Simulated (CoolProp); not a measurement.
A single-stage vapour-compression cycle with the fluid: evaporating at 281.15 K (dew point), condensing at 319.15 K (bubble point), superheat 0 K, subcooling 0 K, compressor efficiency 0.7, no pressure losses. The same conditions are run with several fluids, on thermodynamics alone (safety and materials aside).

The numbers come from the reference Helmholtz-energy equation of state of each fluid (R125: Lemmon 2005; isohexane: Lemmon 2006; chloromethane (R40): Thol 2014; R115: Lemmon 2016; n-pentane: Thol 2019; 1-butene: Lemmon 2005) in CoolProp.

| fluid | cooling COP | pressure ratio | discharge temperature (K) | refrigerating effect (kJ/kg) | volumetric capacity (kJ/m³) |
|---|---|---|---|---|---|
| R125 | 3.37 | 2.70 | 327.1 | 72.7 | 3930 |
| isohexane | 4.44 | 4.74 | 319.8 | 273 | 135 |
| chloromethane (R40) | 4.48 | 2.99 | 373.1 | 332 | 2650 |
| R115 | 3.54 | 2.68 | 319.8 | 61.6 | 2680 |
| n-pentane | 4.44 | 4.04 | 322.7 | 291 | 318 |
| 1-butene | 4.40 | 3.13 | 330.1 | 290 | 1270 |
